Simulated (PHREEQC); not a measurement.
# Acid mine or pickling water (model solution)

A made-up water analysis in mg/L, 25 °C, pH 3.46, pe 10.1: Na 2240; K 262; Ca 49.2; Mg 364; Cl 1540; S(6) as SO4 4560; Al 1.92.

Valence states are taken as typed.

All values are PHREEQC results (ion-association model, phreeqc.dat), not measurements.

Q: Give the saturation index SI = log(IAP/K) of Gibbsite (Al(OH)3), Gypsum (CaSO4:2H2O), Halite (NaCl), Sylvite (KCl), before anything precipitates. Which could form?

A: Gibbsite -3.72; Gypsum -0.97; Halite -4.21; Sylvite -4.73. All of them are undersaturated. (pH 3.46.)

A positive SI says that a solid can form, not how fast.
